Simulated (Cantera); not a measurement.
**Equilibrium for thermal oxidation and active oxidation of silicon: Si + H₂O + H₂**

A closed system holds: 1 mol Si, a varied amount of H₂O, 950 mol H₂, equilibrated at 21000 Pa.

Method: chemical equilibrium by Gibbs-energy minimisation in Cantera with the NASA 1993 tables (ideal gas, pure condensed phases). Candidate condensed phases: H₂O, Si, SiO₂; 18 gas species. Mutual solubility and eutectic melting of coexisting phases are not modelled. The tables hold silica as quartz up to 1696 K and as liquid above; real silica turns to tridymite and cristobalite and melts near 1996 K. Gases not in the tables: Si(OH)₄. Equilibrium is a limit: real reactors are often held back by kinetics, nucleation or transport.

Stable condensed phases:

```
T in K \ n(H₂O) in mol
          0.4 0.47 0.55 0.65 0.76  0.9  1.1  1.2  1.5  1.7    2  2.4
   1848     A    A    A    A    A    A    B    B    B    B    B    B
   1748     A    A    A    A    A    A    B    B    B    B    B    B
   1648     A    A    A    A    A    A    B    B    C    C    C    C
   1548     A    A    A    A    A    A    C    C    C    C    C    C
   1448     A    A    A    A    A    D    D    C    C    C    C    C
   1348     D    D    D    D    D    D    D    D    D    D    C    C
   1248     D    D    D    D    D    D    D    D    D    D    C    C
   1148     D    D    D    D    D    D    D    D    D    D    C    C
   1048     D    D    D    D    D    D    D    D    D    D    C    C
    948     D    D    D    D    D    D    D    D    D    D    C    C
```

A: Si; B: gas only; C: SiO₂; D: Si + SiO₂.
